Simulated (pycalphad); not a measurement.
**Invariant reactions of Al-Cu**

All values are pycalphad results on the COST 507 light-alloy database (1999) (1 atm), not direct measurements. The database dates from 1999; later assessments differ in places, in temperatures and in the compounds included.

```json
[
 {"type": "eutectic", "reaction on cooling": "liquid → bcc + fcc", "T (K)": "1309.3", "Cu in phase 1 (wt.%)": "90.8", "Cu in phase 2 (wt.%)": "91.3", "Cu in phase 3 (wt.%)": "92.3"},
 {"type": "peritectic", "reaction on cooling": "liquid + bcc → GAMMA_H", "T (K)": "1293.4", "Cu in phase 1 (wt.%)": "83.3", "Cu in phase 2 (wt.%)": "83.6", "Cu in phase 3 (wt.%)": "84.5"},
 {"type": "peritectic", "reaction on cooling": "liquid + GAMMA_H → bcc", "T (K)": "1232.4", "Cu in phase 1 (wt.%)": "78.2", "Cu in phase 2 (wt.%)": "81.0", "Cu in phase 3 (wt.%)": "82.5"},
 {"type": "peritectoid", "reaction on cooling": "bcc + GAMMA_H → GAMMA_D83", "T (K)": "1150.5", "Cu in phase 1 (wt.%)": "79.7", "Cu in phase 2 (wt.%)": "81.2", "Cu in phase 3 (wt.%)": "81.8"},
 {"type": "peritectic", "reaction on cooling": "liquid + bcc → ALCU_EPSILON", "T (K)": "1124.1", "Cu in phase 1 (wt.%)": "71.8", "Cu in phase 2 (wt.%)": "76.2", "Cu in phase 3 (wt.%)": "76.9"},
 {"type": "eutectoid", "reaction on cooling": "bcc → ALCU_EPSILON + GAMMA_D83", "T (K)": "1109.3", "Cu in phase 1 (wt.%)": "76.5", "Cu in phase 2 (wt.%)": "78.1", "Cu in phase 3 (wt.%)": "80.4"},
 {"type": "eutectoid", "reaction on cooling": "GAMMA_H → GAMMA_D83 + bcc", "T (K)": "1054.2", "Cu in phase 1 (wt.%)": "83.8", "Cu in phase 2 (wt.%)": "83.9", "Cu in phase 3 (wt.%)": "86.5"},
 {"type": "peritectoid", "reaction on cooling": "ALCU_EPSILON + GAMMA_D83 → ALCU_DELTA", "T (K)": "959.7", "Cu in phase 1 (wt.%)": "75.9", "Cu in phase 2 (wt.%)": "77.9", "Cu in phase 3 (wt.%)": "79.9"},
 {"type": "peritectic", "reaction on cooling": "liquid + ALCU_EPSILON → ALCU_ETA", "T (K)": "898.1", "Cu in phase 1 (wt.%)": "55.4", "Cu in phase 2 (wt.%)": "71.0", "Cu in phase 3 (wt.%)": "73.5"},
 {"type": "peritectic", "reaction on cooling": "liquid + ALCU_ETA → ALCU_THETA", "T (K)": "869.0", "Cu in phase 1 (wt.%)": "52.4", "Cu in phase 2 (wt.%)": "53.6", "Cu in phase 3 (wt.%)": "70.7"},
 {"type": "eutectoid", "reaction on cooling": "ALCU_EPSILON → ALCU_ZETA + ALCU_DELTA", "T (K)": "855.8", "Cu in phase 1 (wt.%)": "74.2", "Cu in phase 2 (wt.%)": "74.7", "Cu in phase 3 (wt.%)": "77.9"},
 {"type": "eutectoid", "reaction on cooling": "ALCU_EPSILON → ALCU_ETA + ALCU_ZETA", "T (K)": "852.4", "Cu in phase 1 (wt.%)": "71.1", "Cu in phase 2 (wt.%)": "73.6", "Cu in phase 3 (wt.%)": "74.2"},
 {"type": "eutectoid", "reaction on cooling": "bcc → GAMMA_D83 + fcc", "T (K)": "837.9", "Cu in phase 1 (wt.%)": "84.1", "Cu in phase 2 (wt.%)": "88.8", "Cu in phase 3 (wt.%)": "90.1"},
 {"type": "eutectic", "reaction on cooling": "liquid → fcc + ALCU_THETA", "T (K)": "820.7", "Cu in phase 1 (wt.%)": "5.8", "Cu in phase 2 (wt.%)": "33.3", "Cu in phase 3 (wt.%)": "52.3"}
]
```

Phases 1 to 3 are ordered by rising Cu content. The map covers 500 K to 2050 K; reactions that its mapper missed or could not classify are not listed.

Database names, with the compositions (at.%) that they take in these runs: GAMMA_H: Cu 66-69 Al 31-34; GAMMA_D83: Cu 63-69 Al 31-37; ALCU_EPSILON: Cu 54-58 Al 42-46; ALCU_DELTA: Cu 60 Al 40; ALCU_ETA: Cu 50 Al 49; ALCU_THETA: Al 67 Cu 32; ALCU_ZETA: Cu 55 Al 45.
